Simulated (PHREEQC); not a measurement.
Predominance of S at 10 °C: total S 2e-06 mol/kgw, in an inert sodium salt; pH is set by adding NaOH or an inert acid, and the ionic strength runs from 0.10 to 0.23 mol/kgw over the map. No CO2 enters from the air. The second axis is pe, inside the stability field of water, with full redox equilibrium. Only these solids could form: Mirabilite, Sulfur. The polysulfide entries of wateq4f.dat were taken out for this run. Each point names the form that holds most of the S.

Equilibrium calculation in PHREEQC: ion-association model, wateq4f.dat.

Question: Which form predominates at each of these points? (1) pH 1, pe 2 (Eh 0.11 V); (2) pH 10, pe -8.5 (Eh -0.48 V); (3) pH 8, pe 3.5 (Eh 0.20 V); (4) pH 1, pe 0.5 (Eh 0.03 V); (5) pH 12, pe -7 (Eh -0.39 V).

Answer: (1) H2S (aq); (2) HS-; (3) SO4-2; (4) H2S (aq); (5) SO4-2.

Phases and species missing from the database can't appear, and slow reactions may keep a real system off this map. Away from 25 °C the constants follow the database's enthalpies or fits; those with neither stay at their 25 °C values.
